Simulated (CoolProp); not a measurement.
A single-stage vapour-compression cycle with the fluid: evaporating at 299.15 K (dew point), condensing at 342.15 K (bubble point), superheat 2 K, subcooling 0 K, compressor efficiency 0.6, no pressure losses. The same conditions are run with several fluids, on thermodynamics alone (safety and materials aside).

Model: reference Helmholtz-energy equation of state of each fluid (R236FA: Pan 2012; isohexane: Lemmon 2006; R245fa: Akasaka 2015; acetone: Lemmon 2006; propane: Lemmon 2009; chloromethane (R40): Thol 2014), in CoolProp.

```json
[
 {"fluid": "R236FA", "cooling COP": "3.05", "pressure ratio": "3.41", "discharge temperature (K)": "346.5", "refrigerating effect (kJ/kg)": "90.6", "volumetric capacity (kJ/m³)": "1700"},
 {"fluid": "isohexane", "cooling COP": "3.42", "pressure ratio": "___", "discharge temperature (K)": "344.8", "refrigerating effect (kJ/kg)": "___", "volumetric capacity (kJ/m³)": "___"},
 {"fluid": "R245fa", "cooling COP": "3.33", "pressure ratio": "3.85", "discharge temperature (K)": "352.1", "refrigerating effect (kJ/kg)": "___", "volumetric capacity (kJ/m³)": "1160"},
 {"fluid": "acetone", "cooling COP": "3.71", "pressure ratio": "4.82", "discharge temperature (K)": "386.9", "refrigerating effect (kJ/kg)": "441", "volumetric capacity (kJ/m³)": "337"},
 {"fluid": "propane", "cooling COP": "2.84", "pressure ratio": "2.60", "discharge temperature (K)": "358.9", "refrigerating effect (kJ/kg)": "208", "volumetric capacity (kJ/m³)": "___"},
 {"fluid": "chloromethane (R40)", "cooling COP": "3.47", "pressure ratio": "2.93", "discharge temperature (K)": "405.4", "refrigerating effect (kJ/kg)": "301", "volumetric capacity (kJ/m³)": "4050"}
]
```

### Question
Some entries are withheld; supply them.

### Answer

- isohexane, pressure ratio: 4.52
- isohexane, refrigerating effect (kJ/kg): 249
- isohexane, volumetric capacity (kJ/m³): 257
- R245fa, refrigerating effect (kJ/kg): 133
- propane, volumetric capacity (kJ/m³): 4340
